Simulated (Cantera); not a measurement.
Feed: 1 mol acetone, 0.3 mol O₂, 5.6 mol N₂, at 0.360 bar.

These are equilibrium values from Cantera (NASA tables, ideal gas, pure condensed phases), not measurements of a reactor. Candidate condensed phases: C, C₆H₆, C₇H₈, C₈H₁₈, H₂O; 136 gas species. The feed counts by its element totals alone. Equilibrium is a limit: real reactors are often held back by kinetics, nucleation or transport. All values below are at 1927 °C.

Base state: N₂ 0.541, H₂ 0.284, CO 0.156, HCN 0.0118, H 0.00500, HNC 0.000933, C₂H₂ (acetylene) 0.000727 (mole fractions); condensed: C(graphite).

**Question.** What changes in the equilibrium state with this change: acetone replaced by n-butane?

**Answer.** 
```
species             before    after
----------------  --------  -------
N₂                   0.541    0.491
H₂                   0.284    0.433
CO                   0.156   0.0534
HCN                 0.0118   0.0139
CH₄                7.62e-6  1.78e-5
C₂H₂ (acetylene)  0.000727  0.00111
C(graphite), mol      1.25     3.21
```
